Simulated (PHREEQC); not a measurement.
Consider water at 20 °C with 0.0099 mol/kgw NaAsO2, 0.017 mol/kgw NH3 and 0.0045 mol/kgw NaCl. Closed to the air; pH follows from the charge balance.

Computed with PHREEQC (ion-association model, wateq4f.dat).

This is a speciation only: nothing precipitates in the calculation.

Task: What pH does the model give?

Result: pH 10.95.

Task: In which forms is N present?

Result: NH3 97 %, NH4+ 3.1 % of the N.
